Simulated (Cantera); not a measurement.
A perfectly stirred reactor is fed with C2H4 : O2 : N2 = 0.0025 : 0.0028 : 1 (molar parts), equivalence ratio 2.7, at 500000 Pa; it is held at 900 K, and followed from long to short residence time.

Computed with Cantera and GRI-Mech 3.0 (53 species, 325 reactions). GRI-Mech 3.0 was tuned for natural gas; its chemistry of ethylene as a main component is partial and can be far from experiment.

x: mole fraction; the columns are a selection and need not sum to one.

```tsv
τ (s)	x C2H4	x O2	x CH2	x HCN	x CH3
4.7	0.000960	0.000137	1.31e-11	1.29e-12	1.05e-7
2.0	0.00103	0.000215	2.88e-11	1.57e-12	1.38e-7
0.82	0.00112	0.000350	6.00e-11	1.73e-12	1.74e-7
0.34	(withheld)	(withheld)	1.04e-10	1.45e-12	(withheld)
0.14	0.00153	0.00108	1.18e-10	<1e-12	1.62e-7
0.060	0.00197	0.00190	6.37e-11	<1e-12	1.13e-7
0.025	0.00239	0.00263	7.05e-12	<1e-12	6.02e-8
0.010	0.00249	0.00279	<1e-12	<1e-12	<1e-12
0.0044	0.00249	0.00279	<1e-12	<1e-12	<1e-12
```

Question: Complete the blanks.

Answer: 
- 0.34, x C2H4: 0.00126
- 0.34, x O2: 0.000586
- 0.34, x CH3: 1.92e-7
